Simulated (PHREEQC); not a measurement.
PHREEQC input (ion-association model, phreeqc.dat):

```
SOLUTION 1
  temp 55
  units mol/kgw
  pH 7 charge
  Br 0.3
  Na 0.300176
  S(6) 8.8e-05
END
```

Output (species under 1e-08 mol/kgw left out):

```
Initial solution 1.

-----------------------------Solution composition------------------------------

	Elements           Molality       Moles

	Br                3.000e-01   3.000e-01
	Na                3.002e-01   3.002e-01
	S(6)              8.800e-05   8.800e-05

----------------------------Description of solution----------------------------

                                       pH  =   6.536      Charge balance
                                       pe  =   4.000
    Specific Conductance (µS/cm,  55°C)  = 49628
                        Density (g/cm³)  =   1.00840
                               Volume (L)  =   1.02229
                        Activity of water  =   0.990
                 Ionic strength (mol/kgw)  =   3.002e-01
                       Mass of water (kg)  =   1.000e+00
                 Total alkalinity (eq/kg)  =  -1.292e-17
                       Temperature (°C)  =  55.00
                  Electrical balance (eq)  =   2.603e-13
 Percent error, 100*(Cat-|An|)/(Cat+|An|)  =   0.00
                               Iterations  =   4
                                  Total H  = 1.110124e+02
                                  Total O  = 5.550657e+01

----------------------------Distribution of species----------------------------

                                               Log       Log       Log    mole V
   Species          Molality    Activity  Molality  Activity     Gamma  cm³/mol

   OH-             3.775e-07   2.491e-07    -6.423    -6.604    -0.180     -2.88
   H+              3.763e-07   2.908e-07    -6.424    -6.536    -0.112      0.00
   H2O             5.551e+01   9.898e-01     1.744    -0.004     0.000     18.28
Br            3.000e-01
   Br-             3.000e-01   1.932e-01    -0.523    -0.714    -0.191     25.69
Na            3.002e-01
   Na+             3.001e-01   2.150e-01    -0.523    -0.668    -0.145      0.20
   NaSO4-          2.614e-05   1.855e-05    -4.583    -4.732    -0.149     17.19
S(6)          8.800e-05
   SO4-2           6.186e-05   1.448e-05    -4.209    -4.839    -0.631     18.66
   NaSO4-          2.614e-05   1.855e-05    -4.583    -4.732    -0.149     17.19

------------------------------Saturation indices-------------------------------

  Phase               SI** log IAP   log K(328 K,   1 atm)

  H2(g)           -21.20    -24.34   -3.14  H2
  H2O(g)           -0.81     -0.00    0.81  H2O
  O2(g)           -31.86    -34.91   -3.05  O2

**For a gas, SI = log10(fugacity). Fugacity = pressure * phi / 1 atm.
  For ideal gases, phi = 1.
```

No solid was allowed to form. Constants without temperature data keep their 25 °C values here. Rows of some solids may be left out of the saturation table. The pe isn't typed and stays at its default of 4, so the indices of metals, sulfur and redox gases mean little. Solids whose constants lack an enthalpy keep their 25 °C log K in the table.
